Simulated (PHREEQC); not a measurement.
Dissolve 0.029 mol/kgw HF, 0.039 mol/kgw H2SiF6, 0.0001 mol/kgw H3PO4 and 0.00026 mol/kgw H2SO4 at 85 °C. Closed to the air; pH follows from the charge balance.

The numbers come from PHREEQC with the ion-association model, phreeqc.dat.

Question: Give the saturation index SI = log(IAP/K) of SiO2(a) (SiO2), Chalcedony (SiO2), Quartz (SiO2), before anything precipitates. Which could form?

Answer: SiO2(a) -0.21; Chalcedony +0.46; Quartz +0.74. Supersaturated: Chalcedony, Quartz. (pH 1.23.)

Away from 25 °C the constants follow the database's enthalpies or fits; those with neither stay at their 25 °C values. SiF6-2 is the database's only silicon fluoride.
